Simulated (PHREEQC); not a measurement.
Part of a PHREEQC output (ion-association model, phreeqc.dat) (species under 1e-09 mol/kgw left out):

```
Initial solution 1.

-----------------------------Solution composition------------------------------

	Elements           Molality       Moles

	Cl                1.070e-02   1.070e-02
	K                 1.600e-01   1.600e-01
	Na                3.300e-03   3.300e-03
	S(6)              1.600e-01   1.600e-01
	Tma               7.400e-03   7.400e-03

----------------------------Description of solution----------------------------

                                       pH  =   1.333      Charge balance
                                       pe  =   4.000
    Specific Conductance (µS/cm,  40°C)  = 45166
                        Density (g/cm³)  =   1.00772
                               Volume (L)  =   1.01496
                        Activity of water  =   0.993
                 Ionic strength (mol/kgw)  =   2.604e-01
                       Mass of water (kg)  =   1.000e+00
                 Total alkalinity (eq/kg)  =  -1.600e-01
                       Temperature (°C)  =  40.00
                  Electrical balance (eq)  =  -1.393e-10
 Percent error, 100*(Cat-|An|)/(Cat+|An|)  =  -0.00
                               Iterations  =   8
                                  Total H  = 1.111724e+02
                                  Total O  = 5.614622e+01

----------------------------Distribution of species----------------------------

                                               Log       Log       Log    mole V
   Species          Molality    Activity  Molality  Activity     Gamma  cm³/mol

   H+              5.935e-02   4.648e-02    -1.227    -1.333    -0.106      0.00
   H2O             5.551e+01   9.934e-01     1.744    -0.003     0.000     18.16
Cl            1.070e-02
   Cl-             1.070e-02   7.379e-03    -1.971    -2.132    -0.161     18.78
K             1.600e-01
   K+              1.457e-01   9.983e-02    -0.837    -1.001    -0.164      9.80
   KSO4-           1.430e-02   1.036e-02    -1.845    -1.984    -0.140     34.84
Na            3.300e-03
   Na+             3.103e-03   2.263e-03    -2.508    -2.645    -0.137     -0.26
   NaSO4-          1.974e-04   1.430e-04    -3.705    -3.845    -0.140     17.69
S(6)          1.600e-01
   HSO4-           1.006e-01   7.356e-02    -0.997    -1.133    -0.136     41.50
   SO4-2           4.485e-02   1.152e-02    -1.348    -1.939    -0.590     17.85
   KSO4-           1.430e-02   1.036e-02    -1.845    -1.984    -0.140     34.84
   NaSO4-          1.974e-04   1.430e-04    -3.705    -3.845    -0.140     17.69
Tma           7.400e-03
   Tma+            7.400e-03   5.124e-03    -2.131    -2.290    -0.160     (0)

------------------------------Saturation indices-------------------------------

  Phase               SI** log IAP   log K(313 K,   1 atm)

  H2(g)           -10.75    -13.88   -3.13  H2
  H2O(g)           -1.14     -0.00    1.14  H2O
  Halite           -6.36     -4.78    1.58  NaCl
  O2(g)           -57.04    -60.02   -2.98  O2
  Sylvite          -4.10     -3.13    0.97  KCl

**For a gas, SI = log10(fugacity). Fugacity = pressure * phi / 1 atm.
  For ideal gases, phi = 1.
```

Q: What share of the S does its main species hold, and what mean charge does dissolved S carry?

A: HSO4- holds 63 % of the S; over all its species the charge per S is -1.28.

This is a speciation only: nothing precipitates in the calculation. (CH3)4N+ isn't in the database: it is added as a free cation with an ion size of 4 Å. Away from 25 °C the constants follow the database's enthalpies or fits; those with neither stay at their 25 °C values. Rows of some solids may be left out of the saturation table. The pe isn't typed and stays at its default of 4, so the indices of metals, sulfur and redox gases mean little. Solids whose constants lack an enthalpy keep their 25 °C log K in the table.
